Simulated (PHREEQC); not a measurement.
Ca(OH)2 is added in steps, without added water, to 1 kg of water holding 0.11 mol/kgw HF, 0.00017 mol/kgw (CH3)4NF, 0.00045 mol/kgw (NH4)2SiF6 and 0.0013 mol/kgw H2SO4, at 20 °C. Oxygen alone is held at its pressure in air (log pO2 = -0.68). The system is closed to CO2. Only these solids could form: Gypsum, Fluorite, Portlandite, Quartz.

Base run: PHREEQC, ion-association model, wateq4f.dat. Each further column changes one thing. The table gives pH.

| Ca(OH)2 added (mol) | base | temperature from 20 to 50 °C | H2SO4 left out | (NH4)2SiF6 left out | no solid may form |
|---|---|---|---|---|---|
| 0 | 2.04 | 2.10 | 2.10 | 2.04 | 2.04 |
| 0.0066 | 2.07 | 2.13 | 2.13 | 2.07 | 2.36 |
| 0.0099 | 2.08 | 2.14 | 2.14 | 2.08 | 2.49 |
| 0.0165 | 2.11 | 2.17 | 2.18 | 2.11 | 2.73 |
| 0.0198 | 2.12 | 2.19 | 2.19 | 2.13 | 2.83 |
| 0.0264 | 2.16 | 2.23 | 2.24 | 2.16 | 3.03 |
| 0.0297 | 2.18 | 2.26 | 2.27 | 2.18 | 3.13 |
| 0.0363 | 2.24 | 2.31 | 2.34 | 2.24 | 3.33 |
| 0.0396 | 2.27 | 2.35 | 2.38 | 2.27 | 3.45 |
| 0.0462 | 2.36 | 2.44 | 2.51 | 2.36 | 3.73 |
| 0.0495 | 2.43 | 2.50 | 2.62 | 2.43 | 3.93 |
| 0.0561 | 2.88 | 3.01 | 9.25 | 3.54 | 5.50 |
| 0.0594 | 11.59 | 10.71 | 11.86 | 11.88 | 11.38 |
| 0.066 | 12.27 | 11.40 | 12.33 | 12.34 | 12.10 |

(CH3)4N+ isn't in the database: it is added as a free cation with an ion size of 4 Å. wateq4f.dat counts part of the HF as a dimer, H2F2, which phreeqc.dat doesn't know; its constant is uncertain. SiF6-2 is the database's only silicon fluoride. At this temperature some constants are extrapolated from 25 °C, and those without enthalpy data are left unchanged. In at least one series the solution becomes supersaturated in solids that the run did not let form, among them Fluorite. Solids allowed in the column 'H2SO4 left out': Fluorite, Portlandite, Quartz. Solids allowed in the column '(NH4)2SiF6 left out': Gypsum, Fluorite, Portlandite.
